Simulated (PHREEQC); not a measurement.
Make-up at 25 °C: 0.015 mol HCl, 0.072 mol NiSO4 and 0.0041 mol MgSO4 per kg of water. Closed to the air; pH follows from the charge balance.

The numbers come from PHREEQC with the ion-association model, wateq4f.dat.

Each row changes one thing in this solution. No solid was allowed to form.

| case | pH | ionic strength (mol/kgw) | Ni+2 (mol/kgw) | SO4-2 (mol/kgw) | NiSO4 (mol/kgw) | HSO4- (mol/kgw) | SI of Morenosite (NiSO4:7H2O) | SI of Epsomite (MgSO4:7H2O) |
|---|---|---|---|---|---|---|---|---|
| as made | 2.26 | 0.179 | 0.0427 | 0.0371 | 0.0288 | 0.00817 | -1.46 | -2.93 |
| HCl from 0.015 to 0.075 mol/kgw | 1.46 | 0.229 | 0.0502 | 0.0243 | 0.0189 | 0.0315 | -1.64 | -3.08 |
| diluted 10-fold with water | 2.99 | 0.0237 | 0.00543 | 0.00539 | 0.00176 | 0.000346 | -2.68 | -4.16 |
| temperature from 25 to 5 °C | 2.19 | 0.188 | 0.0439 | 0.0400 | 0.0275 | 0.00701 | -1.24 | -2.66 |
| HCl left out | 6.05 | 0.168 | 0.0401 | 0.0420 | 0.0318 | 1.54e-6 | -1.42 | -2.90 |
| 0.022 mol/kgw CO2 added | 2.26 | 0.179 | 0.0427 | 0.0371 | 0.0288 | 0.00817 | -1.46 | -2.93 |
| HCl from 0.015 to 0.0225 mol/kgw | 2.07 | 0.185 | 0.0439 | 0.0350 | 0.0273 | 0.0119 | -1.48 | -2.95 |
| 0.1 mol/kgw LiI added | 2.24 | 0.291 | 0.0472 | 0.0382 | 0.0243 | 0.00769 | -1.53 | -3.00 |

Species that the database lacks are ignored. Away from 25 °C the constants follow the database's enthalpies or fits; those with neither stay at their 25 °C values.
